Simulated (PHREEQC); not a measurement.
PHREEQC input (ion-association model, phreeqc.dat):

```
SOLUTION 1
  temp 25
  units mol/kgw
  pH 7 charge
  C(4) 0.23
  N(-3) 0.23
END
```

Output (species under 1e-12 mol/kgw left out):

```
Initial solution 1.

-----------------------------Solution composition------------------------------

	Elements           Molality       Moles

	C(4)              2.300e-01   2.300e-01
	N(-3)             2.300e-01   2.300e-01

----------------------------Description of solution----------------------------

                                       pH  =   7.758      Charge balance
                                       pe  =   4.000
    Specific Conductance (µS/cm,  25°C)  = 20862
                        Density (g/cm³)  =   1.00491
                               Volume (L)  =   1.01310
                        Activity of water  =   0.992
                 Ionic strength (mol/kgw)  =   2.268e-01
                       Mass of water (kg)  =   1.000e+00
                 Total alkalinity (eq/kg)  =   2.300e-01
                       Total CO2 (mol/kg)  =   2.300e-01
                       Temperature (°C)  =  25.00
                  Electrical balance (eq)  =   1.208e-09
 Percent error, 100*(Cat-|An|)/(Cat+|An|)  =   0.00
                               Iterations  =   4
                                  Total H  = 1.121501e+02
                                  Total O  = 5.619006e+01

----------------------------Distribution of species----------------------------

                                               Log       Log       Log    mole V
   Species          Molality    Activity  Molality  Activity     Gamma  cm³/mol

   OH-             8.265e-07   5.758e-07    -6.083    -6.240    -0.157     -3.44
   H+              2.200e-08   1.744e-08    -7.658    -7.758    -0.101      0.00
   H2O             5.551e+01   9.922e-01     1.744    -0.003     0.000     18.07
C(4)          2.300e-01
   HCO3-           2.224e-01   1.642e-01    -0.653    -0.785    -0.132     25.62
   CO2             6.159e-03   6.489e-03    -2.210    -2.188     0.023     34.43
   CO3-2           1.485e-03   4.416e-04    -2.828    -3.355    -0.527     -3.49
   (CO2)2          7.336e-07   7.729e-07    -6.135    -6.112     0.023     68.87
N(-3)         2.300e-01
   NH4+            2.253e-01   1.507e-01    -0.647    -0.822    -0.175     18.27
   NH3             4.675e-03   4.925e-03    -2.330    -2.308     0.023     24.42

------------------------------Saturation indices-------------------------------

  Phase               SI** log IAP   log K(298 K,   1 atm)

  CO2(g)           -0.72     -2.19   -1.47  CO2
  H2(g)           -23.57    -26.67   -3.10  H2
  H2O(g)           -1.51     -0.00    1.50  H2O
  NH3(g)           -4.10     -2.31    1.80  NH3
  O2(g)           -36.16    -39.05   -2.89  O2

**For a gas, SI = log10(fugacity). Fugacity = pressure * phi / 1 atm.
  For ideal gases, phi = 1.
```

Precipitation was switched off in this run. Carbamate, which ammonia and carbonate form, is missing from the database. Rows of some solids may be left out of the saturation table. The pe isn't typed and stays at its default of 4, so the indices of metals, sulfur and redox gases mean little.
